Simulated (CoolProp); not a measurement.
The fluid at 434.63 K and 0.163 MPa is throttled through a valve to 0.0234 MPa with no heat exchange. The same conditions are run with several fluids, on thermodynamics alone (safety and materials aside).

Computed with CoolProp (reference Helmholtz-energy equation of state of each fluid (CHF3 (R23): Penoncello 2003; R134a: Tillner-Roth 1994; R142b: Lemmon 2006; R1233zd(E): Akasaka 2022; R407C: Lemmon 2003)). Blends and air are pseudo-pure fits.

| fluid | temperature change (K) | final density (kg/m³) |
|---|---|---|
| CHF3 (R23) | -0.6 | 0.454 |
| R134a | -0.9 | 0.663 |
| R142b | -1.1 | 0.654 |
| R1233zd(E) | -1.4 | 0.850 |
| R407C | -0.9 | 0.560 |
